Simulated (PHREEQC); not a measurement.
A solution holds 0.88 mmol/kgw KCl, 0.0013 mmol/kgw NiSO4 and 0.0029 mmol/kgw NaAlO2, at 35 °C. Closed to the air; pH follows from the charge balance.

All values are PHREEQC results (ion-association model, wateq4f.dat), not measurements.

Task: Give the saturation index SI = log(IAP/K) of Boehmite (AlOOH), Gibbsite (Al(OH)3), Al(OH)3(a) (Al(OH)3), before anything precipitates. Which could form?

Result: Boehmite +1.11; Gibbsite +1.45; Al(OH)3(a) -1.15. Supersaturated: Boehmite, Gibbsite. (pH 7.07.)

A positive SI says that a solid can form, not how fast.
